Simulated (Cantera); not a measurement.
# Reactions in the system C-N-S-Si

Cantera with NASA thermochemical tables; ideal gases at 1 bar, condensed phases pure. Values are per mole of reaction as written; species without (g) are pure solids or liquids, kept so even where they would boil at 1 bar.

2 N2(g) + 6 S + 3 SiC = 3 CS2(g) + Si3N4

| T (K) | ΔH° (kJ) | ΔS° (J/K) | ΔG° (kJ) | log10 K |
|---|---|---|---|---|
| 448 | -198.2 | 139.5 | -260.7 | 30.40 |
| 498 | -205.3 | 124.4 | -267.3 | 28.04 |
| 548 | -212.1 | 111.4 | -273.2 | 26.04 |
| 598 | -218.0 | 101.1 | -278.5 | 24.32 |
| 648 | -222.8 | 93.4 | -283.3 | 22.84 |
| 698 | -226.7 | 87.6 | -287.8 | 21.54 |
| 748 | -230.1 | 82.9 | -292.1 | 20.40 |
| 798 | -233.4 | 78.6 | -296.1 | 19.38 |
| 848 | -237.0 | 74.2 | -300.0 | 18.48 |
| 898 | -241.0 | 69.7 | -303.6 | 17.66 |
| 948 | -245.2 | 65.1 | -306.9 | 16.91 |
